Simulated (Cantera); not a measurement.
A Cantera script and its output.

```python
import numpy as np
import cantera as ct

gas = ct.Solution("gri30.yaml")
gas.TPX = 450, 13000, {'C2H6': 0.8, 'O2': 2.92, 'N2': 11}
flame = ct.FreeFlame(gas, width=0.17)
flame.set_refine_criteria(ratio=3, slope=0.08, curve=0.16)
flame.transport_model = "mixture-averaged"
flame.solve(loglevel=0, auto=True)
z, T = flame.grid, flame.T
thick = (T[-1] - T[0]) / np.gradient(T, z).max()
show = ['C2H6', 'O2', 'CH4', 'NO2', 'C2H4', 'H2']
print(f"laminar burning velocity  {flame.velocity[0] * 100:.3f} cm/s")
print(f"burnt temperature         {T[-1]:.1f} K")
print(f"thermal thickness         {thick * 1e3:.4f} mm")
print(f"grid points               {len(z)}")
z0 = z[flame.heat_release_rate.argmax()]
print(f"{'z/mm':>9s}{'T/K':>9s}{'u/(m/s)':>9s}" + "".join(f"{s:>11s}" for s in show))
rows = []
for k in (-3, -2, -1.5, -1, -0.5, -0.25, 0, 0.25, 0.5, 1, 2, 4, 8):
    zz = z0 + k * thick
    rows.append([k * thick, np.interp(zz, z, T), np.interp(zz, z, flame.velocity),
                 *(np.interp(zz, z, flame.X[gas.species_index(s)]) for s in show)])
    print(f"{rows[-1][0] * 1e3:9.3f}{rows[-1][1]:9.1f}{rows[-1][2]:9.3f}" + "".join(f"{x:11.3e}" for x in rows[-1][3:]))
```

Output:

```
laminar burning velocity  105.477 cm/s
burnt temperature         2250.8 K
thermal thickness         2.0518 mm
grid points               162
     z/mm      T/K  u/(m/s)       C2H6         O2        CH4        NO2       C2H4         H2
   -6.155    450.1    1.056  5.431e-02  1.982e-01  2.354e-07  2.118e-11  7.994e-08  7.633e-04
   -4.104    451.0    1.060  5.422e-02  1.978e-01  3.244e-06  4.096e-10  1.718e-06  2.519e-03
   -3.078    455.4    1.073  5.405e-02  1.970e-01  1.679e-05  2.663e-09  1.264e-05  4.870e-03
   -2.052    497.3    1.179  5.313e-02  1.930e-01  1.382e-04  2.449e-08  1.802e-04  9.944e-03
   -1.026    864.3    2.100  4.084e-02  1.620e-01  1.171e-03  4.625e-08  2.299e-03  1.907e-02
   -0.513   1282.0    3.189  1.911e-02  1.217e-01  2.064e-03  1.699e-08  4.295e-03  2.369e-02
    0.000   1668.0    4.227  1.615e-03  7.553e-02  1.316e-03  4.366e-09  2.378e-03  2.382e-02
    0.513   1810.7    4.604  1.035e-05  4.836e-02  1.930e-04  5.453e-10  1.760e-04  1.812e-02
    1.026   1838.7    4.665  1.435e-08  3.760e-02  1.295e-05  2.839e-10  4.370e-06  1.468e-02
    2.052   1860.6    4.697  1.213e-13  3.136e-02  5.062e-08  3.031e-10  3.046e-09  1.400e-02
    4.104   1885.0    4.739  1.481e-18  2.881e-02  3.513e-11  3.396e-10  5.797e-13  1.444e-02
    8.207   1917.4    4.807  5.830e-24  2.755e-02  2.131e-15  4.436e-10  1.031e-17  1.407e-02
   16.414   1966.1    4.912  7.229e-31  2.617e-02  6.881e-18  7.041e-10  2.261e-25  1.303e-02
```

Model: GRI-Mech 3.0 (53 species, 325 reactions), integrated in Cantera. Burning velocities carry a grid error of a few per cent, more on coarse grids.
